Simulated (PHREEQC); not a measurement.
PHREEQC input (ion-association model, wateq4f.dat):

```
SOLUTION 1
  temp 20
  units mol/kgw
  pH 7 charge
  F 0.5
  N(-3) 0.25
  B 0.00025
  S(6) 9.1e-05
  C(4) 1 CO2(g) -2
END
```

Output (species under 1e-10 mol/kgw left out):

```
Initial solution 1.

-----------------------------Solution composition------------------------------

	Elements           Molality       Moles

	B                 2.500e-04   2.500e-04
	C(4)              3.702e-04   3.702e-04  Equilibrium with CO2(g)
	F                 5.000e-01   5.000e-01
	N(-3)             2.500e-01   2.500e-01
	S(6)              9.100e-05   9.100e-05

----------------------------Description of solution----------------------------

                                       pH  =   3.183      Charge balance
                                       pe  =   4.000
                        Activity of water  =   0.989
                 Ionic strength (mol/kgw)  =   2.508e-01
                       Mass of water (kg)  =   1.000e+00
                 Total alkalinity (eq/kg)  =  -2.502e-01
                       Total CO2 (mol/kg)  =   3.702e-04
                       Temperature (°C)  =  20.00
                  Electrical balance (eq)  =  -3.839e-15
 Percent error, 100*(Cat-|An|)/(Cat+|An|)  =  -0.00
                               Iterations  =  15
                                  Total H  = 1.122619e+02
                                  Total O  = 5.550732e+01

----------------------------Distribution of species----------------------------

                                               Log       Log       Log    mole V
   Species          Molality    Activity  Molality  Activity     Gamma  cm³/mol

   H+              8.298e-04   6.557e-04    -3.081    -3.183    -0.102      0.00
   H2O             5.551e+01   9.891e-01     1.744    -0.005     0.000     18.05
B             2.500e-04
   BF4-            2.492e-04   1.648e-04    -3.603    -3.783    -0.180     (0)
   BF3OH-          7.460e-07   4.933e-07    -6.127    -6.307    -0.180     (0)
   BF2(OH)2-       7.609e-09   5.032e-09    -8.119    -8.298    -0.180     (0)
C(4)          3.702e-04
   CO2             3.699e-04   3.919e-04    -3.432    -3.407     0.025     (0)
   HCO3-           3.342e-07   2.453e-07    -6.476    -6.610    -0.134     (0)
F             5.000e-01
   F-              1.780e-01   1.229e-01    -0.750    -0.910    -0.161     (0)
   HF              1.043e-01   1.106e-01    -0.982    -0.956     0.025     (0)
   HF2-            7.240e-02   4.999e-02    -1.140    -1.301    -0.161     (0)
   H2F2            3.592e-02   3.806e-02    -1.445    -1.420     0.025     (0)
   BF4-            2.492e-04   1.648e-04    -3.603    -3.783    -0.180     (0)
   BF3OH-          7.460e-07   4.933e-07    -6.127    -6.307    -0.180     (0)
   BF2(OH)2-       7.609e-09   5.032e-09    -8.119    -8.298    -0.180     (0)
N(-3)         2.500e-01
   NH4+            2.500e-01   1.850e-01    -0.602    -0.733    -0.131     (0)
   NH4SO4-         4.238e-05   3.076e-05    -4.373    -4.512    -0.139     (0)
   NH3             1.122e-07   1.122e-07    -6.950    -6.950     0.000     (0)
S(6)          9.100e-05
   SO4-2           4.758e-05   1.291e-05    -4.323    -4.889    -0.567     (0)
   NH4SO4-         4.238e-05   3.076e-05    -4.373    -4.512    -0.139     (0)
   HSO4-           1.034e-06   7.396e-07    -5.985    -6.131    -0.146     (0)

------------------------------Saturation indices-------------------------------

  Phase               SI** log IAP   log K(293 K,   1 atm)

  CO2(g)           -2.00     -3.41   -1.41  CO2
  H2(g)           -14.37    -17.49   -3.13  H2
  H2O(g)           -1.65     -0.00    1.64  H2O
  NH3(g)           -8.82     -6.95    1.87  NH3
  O2(g)           -56.19    -59.04   -2.85  O2

**For a gas, SI = log10(fugacity). Fugacity = pressure * phi / 1 atm.
  For ideal gases, phi = 1.
```

This is a speciation only: nothing precipitates in the calculation. wateq4f.dat counts part of the HF as a dimer, H2F2, which phreeqc.dat doesn't know; its constant is uncertain. Real BF4- forms and hydrolyses slowly; the run takes it at equilibrium. Rows of some solids may be left out of the saturation table. The pe isn't typed and stays at its default of 4, so the indices of metals, sulfur and redox gases mean little.
